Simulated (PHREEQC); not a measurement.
Make-up at 20 °C: 0.0013 mol NH4HS and 0.00012 mol NaAsO2 per kg of water. Closed to the air; pH follows from the charge balance.

The numbers come from PHREEQC with the ion-association model, wateq4f.dat.

| quantity | before | after |
|---|---|---|
| pH | 8.80 | 9.67 |
| ionic strength (mol/kgw) | 0.00117 | 0.000120 |

### Question
Which change was made?
(A) NaAsO2 from 0.00012 to 0.00024 mol/kgw
(B) NaAsO2 left out
(C) NH4HS from 0.0013 to 0.013 mol/kgw
(D) temperature from 20 to 50 °C
(E) NH4HS left out

### Answer
E, NH4HS left out

No solid was allowed to form.
